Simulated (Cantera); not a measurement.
A perfectly stirred reactor is fed with CH4 : O2 : N2 = 1 : 1.54 : 5.78 (molar parts), at 1.18 atm; it is adiabatic with a 300 K inlet, and is followed from long to short residence time, starting on the burning branch (τ in s: 0.33, 0.13, 0.055, 0.023, 0.0094, 0.0039, 0.0016, 0.00066, 0.00027, 0.00011, 4.7e-05, 1.9e-05, 7.9e-06).

Detailed kinetics in Cantera: GRI-Mech 3.0 (53 species, 325 reactions).

One state of this run: T (K) = 2042; x CH4 = 8.55e-5; x O2 = 0.000276; x C2H4 = 1.79e-7; x CH2O = 3.92e-6; x H2O2 = 1.47e-8; x C2H6 = 9.69e-9. x: mole fraction; the columns are a selection and need not sum to one.

Q: Which value of τ (s) does it belong to?
A) 0.055
B) 4.7e-5
C) 0.023
D) 0.0039

A: C, 0.023
